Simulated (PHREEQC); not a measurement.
PHREEQC input (ion-association model, phreeqc.dat):

```
SOLUTION 1
  temp 25
  units mol/kgw
  pH 7 charge
  Cl 0.501
  N(-3) 0.021
  S(6) 0.011
  Na 0.022
  K 0.48
  C(4) 0.03
END
```

Output:

```
Initial solution 1.

-----------------------------Solution composition------------------------------

	Elements           Molality       Moles

	C(4)              3.000e-02   3.000e-02
	Cl                5.010e-01   5.010e-01
	K                 4.800e-01   4.800e-01
	N(-3)             2.100e-02   2.100e-02
	Na                2.200e-02   2.200e-02
	S(6)              1.100e-02   1.100e-02

----------------------------Description of solution----------------------------

                                       pH  =   3.920      Charge balance
                                       pe  =   4.000
    Specific Conductance (µS/cm,  25°C)  = 54185
                        Density (g/cm³)  =   1.02085
                               Volume (L)  =   1.01856
                        Activity of water  =   0.982
                 Ionic strength (mol/kgw)  =   5.252e-01
                       Mass of water (kg)  =   1.000e+00
                 Total alkalinity (eq/kg)  =   1.625e-17
                       Total CO2 (mol/kg)  =   3.000e-02
                       Temperature (°C)  =  25.00
                  Electrical balance (eq)  =  -1.665e-16
 Percent error, 100*(Cat-|An|)/(Cat+|An|)  =  -0.00
                               Iterations  =   9
                                  Total H  = 1.110968e+02
                                  Total O  = 5.561039e+01

----------------------------Distribution of species----------------------------

                                               Log       Log       Log    mole V
   Species          Molality    Activity  Molality  Activity     Gamma  cm³/mol

   H+              1.575e-04   1.202e-04    -3.803    -3.920    -0.118      0.00
   OH-             1.316e-10   8.272e-11    -9.881   -10.082    -0.202     -2.88
   H2O             5.551e+01   9.820e-01     1.744    -0.008     0.000     18.07
C(4)          3.000e-02
   CO2             2.978e-02   3.361e-02    -1.526    -1.473     0.053     34.43
   HCO3-           1.773e-04   1.222e-04    -3.751    -3.913    -0.162     26.55
   (CO2)2          1.838e-05   2.074e-05    -4.736    -4.683     0.053     68.87
   NaHCO3          9.539e-07   1.077e-06    -6.020    -5.968     0.053      1.80
   CO3-2           2.115e-10   4.769e-11    -9.675   -10.322    -0.647     -2.41
   NaCO3-          1.894e-11   1.391e-11   -10.723   -10.857    -0.134      2.09
Cl            5.010e-01
   Cl-             5.010e-01   3.240e-01    -0.300    -0.490    -0.189     18.71
H(0)          1.811e-19
   H2              9.057e-20   1.022e-19   -19.043   -18.991     0.053     28.61
K             4.800e-01
   K+              4.759e-01   3.047e-01    -0.322    -0.516    -0.194      9.57
   KSO4-           4.061e-03   2.798e-03    -2.391    -2.553    -0.162     34.76
N(-3)         2.100e-02
   NH4+            2.072e-02   1.215e-02    -1.684    -1.915    -0.232     18.39
   NH4SO4-         2.786e-04   2.047e-04    -3.555    -3.689    -0.134     39.53
   NH3             5.108e-08   5.764e-08    -7.292    -7.239     0.053     24.42
Na            2.200e-02
   Na+             2.185e-02   1.567e-02    -1.661    -1.805    -0.144     -0.61
   NaSO4-          1.490e-04   1.026e-04    -3.827    -3.989    -0.162     20.25
   NaHCO3          9.539e-07   1.077e-06    -6.020    -5.968     0.053      1.80
   NaCO3-          1.894e-11   1.391e-11   -10.723   -10.857    -0.134      2.09
   NaOH            1.148e-22   1.296e-22   -21.940   -21.887     0.053     (0)
O(0)          0.000e+00
   O2              0.000e+00   0.000e+00   -54.467   -54.415     0.053     30.40
S(6)          1.100e-02
   SO4-2           6.491e-03   1.307e-03    -2.188    -2.884    -0.696     17.13
   KSO4-           4.061e-03   2.798e-03    -2.391    -2.553    -0.162     34.76
   NH4SO4-         2.786e-04   2.047e-04    -3.555    -3.689    -0.134     39.53
   NaSO4-          1.490e-04   1.026e-04    -3.827    -3.989    -0.162     20.25
   HSO4-           2.079e-05   1.527e-05    -4.682    -4.816    -0.134     40.89

------------------------------Saturation indices-------------------------------

  Phase               SI** log IAP   log K(298 K,   1 atm)

  CO2(g)           -0.01     -1.47   -1.47  CO2
  H2(g)           -15.89    -18.99   -3.10  H2
  H2O(g)           -1.51     -0.01    1.50  H2O
  Halite           -3.86     -2.29    1.57  NaCl
  NH3(g)           -9.04     -7.24    1.80  NH3
  O2(g)           -51.52    -54.41   -2.89  O2
  Sylvite          -1.91     -1.01    0.90  KCl

**For a gas, SI = log10(fugacity). Fugacity = pressure * phi / 1 atm.
  For ideal gases, phi = 1.
```

This is a speciation only: nothing precipitates in the calculation. Carbamate, which ammonia and carbonate form, is missing from the database. Rows of some solids may be left out of the saturation table. The pe isn't typed and stays at its default of 4, so the indices of metals, sulfur and redox gases mean little.
